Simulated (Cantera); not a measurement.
Source: NASA polynomial tables (part measured, part estimated), evaluated in Cantera. Values are per mole of reaction as written; species without (g) are pure solids or liquids, kept so even where they would boil at 1 bar.

### Question
Between 300 and 873 K, where is each reaction favourable under standard conditions?
- 3 Cl2(g) + 3 PbO → O3(g) + 3 PbCl2

### Answer
- 3 Cl2(g) + 3 PbO → O3(g) + 3 PbCl2: ΔG° is -212 kJ at 300 K and -105 kJ at 873 K; it stays negative (K > 1). ΔH° is -187 kJ and ΔS° -94 J/K at 873 K.
